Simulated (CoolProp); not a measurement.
Properties of CF3OCH3 (HFE-143m) along the isobar 7200 kPa.

The numbers come from the reference Helmholtz-energy equation of state, Akasaka 2012 in CoolProp.

```
T (K)          phase  density (kg/m³)  isothermal compressibility (1/MPa)
-----  -------------  ---------------  ----------------------------------
334.5         liquid             1012                            0.007911
344           liquid            977.1                            0.009867
353.5         liquid            939.8                             0.01261
363           liquid            899.0                             0.01663
372.5         liquid            853.5                             0.02280
382    supercritical            801.7                             0.03292
391.5  supercritical            741.3                             0.05095
401    supercritical            668.8                             0.08526
410.5  supercritical            583.5                              0.1425
420    supercritical            497.3                              0.1957
```
